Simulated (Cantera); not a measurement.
Feed: 1 mol SiO2, 3.9 mol C, 0.83 mol N2, 0.77 mol CH4, held at 13.3 mbar.

Cantera equilibrium calculation (NASA polynomials, part measured and part estimated; ideal gas, pure solids and liquids). Candidate condensed phases: C, C6H6, C7H8, C8H18, H2O, Si, SiC, SiO2, Si2N2O, Si3N4; 151 gas species. Equilibrium is a limit: real reactors are often held back by kinetics, nucleation or transport. All values below are at 1552 °C.

Base state: CO 0.454, H2 0.350, N2 0.189, SiO 0.00271, H 0.00226, HCN 0.00178, C2H2 (acetylene) 7.51e-5, HNC 7.14e-5 (mole fractions); condensed: C(graphite) + SiC(s).

Task: What changes in the equilibrium state with this change: N2 from 0.83 to 0.12 mol?

Result: 
```csv
species,before,after
CO,0.454,0.543
H2,0.350,0.418
N2,0.189,0.0323
SiO,0.00271,0.00324
HCN,0.00178,0.000805
HNC,7.14e-5,3.23e-5
"C(graphite), mol",1.69,1.69
"SiC(s), mol",0.988,0.988
```
